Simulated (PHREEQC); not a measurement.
PHREEQC input (ion-association model, wateq4f.dat):

```
SOLUTION 1
  temp 20
  units mmol/kgw
  pH 7 charge
  B 1.7
  F 6.8
END
```

Output (species under 1e-08 mol/kgw left out):

```
Initial solution 1.

-----------------------------Solution composition------------------------------

	Elements           Molality       Moles

	B                 1.700e-03   1.700e-03
	F                 6.800e-03   6.800e-03

----------------------------Description of solution----------------------------

                                       pH  =   2.740      Charge balance
                                       pe  =   4.000
                        Activity of water  =   1.000
                 Ionic strength (mol/kgw)  =   1.902e-03
                       Mass of water (kg)  =   1.000e+00
                 Total alkalinity (eq/kg)  =  -6.800e-03
                       Temperature (°C)  =  20.00
                  Electrical balance (eq)  =   2.365e-13
 Percent error, 100*(Cat-|An|)/(Cat+|An|)  =   0.00
                               Iterations  =  12
                                  Total H  = 1.110193e+02
                                  Total O  = 5.550879e+01

----------------------------Distribution of species----------------------------

                                               Log       Log       Log    mole V
   Species          Molality    Activity  Molality  Activity     Gamma  cm³/mol

   H+              1.902e-03   1.819e-03    -2.721    -2.740    -0.020      0.00
   H2O             5.551e+01   9.999e-01     1.744    -0.000     0.000     18.05
B             1.700e-03
   H3BO3           7.848e-04   7.851e-04    -3.105    -3.105     0.000     (0)
   BF4-            7.535e-04   7.175e-04    -3.123    -3.144    -0.021     (0)
   BF3OH-          1.083e-04   1.032e-04    -3.965    -3.986    -0.021     (0)
   BF2(OH)2-       5.309e-05   5.055e-05    -4.275    -4.296    -0.021     (0)
   BF(OH)3-        2.902e-07   2.763e-07    -6.537    -6.559    -0.021     (0)
F             6.800e-03
   HF              2.325e-03   2.326e-03    -2.634    -2.633     0.000     (0)
   F-              9.786e-04   9.324e-04    -3.009    -3.030    -0.021     (0)
   BF4-            7.535e-04   7.175e-04    -3.123    -3.144    -0.021     (0)
   BF3OH-          1.083e-04   1.032e-04    -3.965    -3.986    -0.021     (0)
   BF2(OH)2-       5.309e-05   5.055e-05    -4.275    -4.296    -0.021     (0)
   H2F2            1.685e-05   1.685e-05    -4.774    -4.773     0.000     (0)
   HF2-            8.377e-06   7.981e-06    -5.077    -5.098    -0.021     (0)
   BF(OH)3-        2.902e-07   2.763e-07    -6.537    -6.559    -0.021     (0)

------------------------------Saturation indices-------------------------------

  Phase               SI** log IAP   log K(293 K,   1 atm)

  H2(g)           -13.48    -16.61   -3.13  H2
  H2O(g)           -1.64     -0.00    1.64  H2O
  O2(g)           -57.95    -60.80   -2.85  O2

**For a gas, SI = log10(fugacity). Fugacity = pressure * phi / 1 atm.
  For ideal gases, phi = 1.
```

Precipitation was switched off in this run. Real BF4- forms and hydrolyses slowly; the run takes it at equilibrium. Rows of some solids may be left out of the saturation table. The pe isn't typed and stays at its default of 4, so the indices of metals, sulfur and redox gases mean little.
